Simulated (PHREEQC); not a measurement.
Part of a PHREEQC output (ion-association model, wateq4f.dat) (species under 1e-09 mol/kgw left out):

```
Initial solution 1.

-----------------------------Solution composition------------------------------

	Elements           Molality       Moles

	C(4)              3.900e-04   3.900e-04
	Na                7.800e-04   7.800e-04
	Si                9.600e-05   9.600e-05
	Tma               1.000e-02   1.000e-02

----------------------------Description of solution----------------------------

                                       pH  =  12.116      Charge balance
                                       pe  =   4.000
                        Activity of water  =   1.000
                 Ionic strength (mol/kgw)  =   1.117e-02
                       Mass of water (kg)  =   1.000e+00
                 Total alkalinity (eq/kg)  =   1.078e-02
                       Total CO2 (mol/kg)  =   3.900e-04
                       Temperature (°C)  =  20.00
                  Electrical balance (eq)  =  -8.284e-14
 Percent error, 100*(Cat-|An|)/(Cat+|An|)  =  -0.00
                               Iterations  =  10
                                  Total H  = 1.110226e+02
                                  Total O  = 5.551767e+01

----------------------------Distribution of species----------------------------

                                               Log       Log       Log    mole V
   Species          Molality    Activity  Molality  Activity     Gamma  cm³/mol

   OH-             9.902e-03   8.873e-03    -2.004    -2.052    -0.048     (0)
   H2O             5.551e+01   9.996e-01     1.744    -0.000     0.000     18.05
C(4)          3.900e-04
   CO3-2           3.821e-04   2.524e-04    -3.418    -3.598    -0.180     (0)
   HCO3-           5.085e-06   4.584e-06    -5.294    -5.339    -0.045     (0)
   NaCO3-          2.819e-06   2.542e-06    -5.550    -5.595    -0.045     (0)
   NaHCO3          1.797e-09   1.802e-09    -8.745    -8.744     0.001     (0)
Na            7.800e-04
   Na+             7.772e-04   6.989e-04    -3.109    -3.156    -0.046     (0)
   NaCO3-          2.819e-06   2.542e-06    -5.550    -5.595    -0.045     (0)
   NaHCO3          1.797e-09   1.802e-09    -8.745    -8.744     0.001     (0)
Si            9.600e-05
   H3SiO4-         8.792e-05   7.891e-05    -4.056    -4.103    -0.047     (0)
   H2SiO4-2        7.596e-06   5.018e-06    -5.119    -5.300    -0.180     (0)
   H4SiO4          4.887e-07   4.899e-07    -6.311    -6.310     0.001     (0)
Tma           1.000e-02
   Tma+            1.000e-02   8.975e-03    -2.000    -2.047    -0.047     (0)

------------------------------Saturation indices-------------------------------

  Phase               SI** log IAP   log K(293 K,   1 atm)

  Chalcedony       -2.70     -6.31   -3.61  SiO2
  CO2(g)           -9.67    -11.07   -1.41  CO2
  Cristobalite     -2.65     -6.31   -3.66  SiO2
  H2(g)           -32.23    -35.36   -3.13  H2
  H2O(g)           -1.64     -0.00    1.64  H2O
  Nahcolite        -7.90     -8.49   -0.59  NaHCO3
  Natron           -8.40     -9.91   -1.51  Na2CO3:10H2O
  O2(g)           -20.45    -23.30   -2.85  O2
  Quartz           -2.25     -6.31   -4.06  SiO2
  Silicagel        -3.24     -6.31   -3.07  SiO2
  SiO2(a)          -3.56     -6.31   -2.75  SiO2
  Thermonatrite   -10.07     -9.91    0.16  Na2CO3:H2O
  Trona           -17.83    -18.40   -0.57  NaHCO3:Na2CO3:2H2O

**For a gas, SI = log10(fugacity). Fugacity = pressure * phi / 1 atm.
  For ideal gases, phi = 1.
```

### Question
What share of the C does its main species hold, and what mean charge does dissolved C carry?

### Answer
CO3-2 holds 98 % of the C; over all its species the charge per C is -1.98.

Precipitation was switched off in this run. Complexes and solids missing from the database can't appear. (CH3)4N+ isn't in the database: it is added as a free cation with an ion size of 4 Å. Rows of some solids may be left out of the saturation table. The pe isn't typed and stays at its default of 4, so the indices of metals, sulfur and redox gases mean little.
